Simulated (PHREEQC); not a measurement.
Buffer: speciation

Solution (25 °C): 140 mmol/kgw NaH2PO4, 36 mmol/kgw NH3 and 54 mmol/kgw NaCl. It is in equilibrium with CO2 at log p = -2 (atm). Otherwise closed; pH follows from the charge balance.

All values are PHREEQC results (ion-association model, phreeqc.dat), not measurements.

No solid was allowed to form.

Q: Estimate the pH, activity of water.

A: pH 6.27; activity of water 0.993.

Q: In which forms is C present?

A: HCO3- 53 %, CO2 44 %, NaHCO3 2.9 % of the C.
